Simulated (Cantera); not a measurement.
A freely propagating, adiabatic, planar premixed flame of C2H6 : O2 : N2 = 1 : 4.49 : 16.9 (molar parts), equivalence ratio 0.78, unburnt at 598 K and 0.651 atm; mixture-averaged transport, grid criteria slope 0.08 and curve 0.16, no radiation.

Cantera simulation using GRI-Mech 3.0 (53 species, 325 reactions); the numbers are that mechanism's predictions, not measurements. Burning velocities carry a grid error of a few per cent, more on coarse grids.

### Question
What does this change do: N2 16.9 to 22 parts?

### Answer
```tsv
quantity	before	after
laminar burning velocity	124 cm/s	79.5 cm/s
thermal thickness	0.468 mm	0.635 mm
peak x(CO)	0.0494	0.0371
peak x(CH2CO)	0.000795	0.000571
peak x(HCN)	9.92e-7	6.12e-7
peak x(OH)	0.00925	0.00542
```
